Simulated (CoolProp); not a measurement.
The fluid at 293.15 K and 2.33 MPa is throttled through a valve to 1.36 MPa with no heat exchange. The same conditions are run with several fluids, on thermodynamics alone (safety and materials aside).

Computed with CoolProp (reference Helmholtz-energy equation of state of each fluid (n-undecane: Aleksandrov 2011; tetradecamethylhexasiloxane (MD4M): Thol 2019; 1-butene: Lemmon 2005; isobutane: Bücker 2006; c-C4F8 (RC318): Platzer 1990)). The equations of Platzer and Polt are older, rougher fits.

```tsv
fluid	temperature change (K)	final density (kg/m³)
n-undecane	+0.4	741
tetradecamethylhexasiloxane (MD4M)	+0.4	…
1-butene	+0.3	…
isobutane	+0.3	…
c-C4F8 (RC318)	+0.2	1520
```

Question: Some entries are withheld; supply them.

Answer: 
- tetradecamethylhexasiloxane (MD4M), final density (kg/m³): 893
- 1-butene, final density (kg/m³): 596
- isobutane, final density (kg/m³): 559
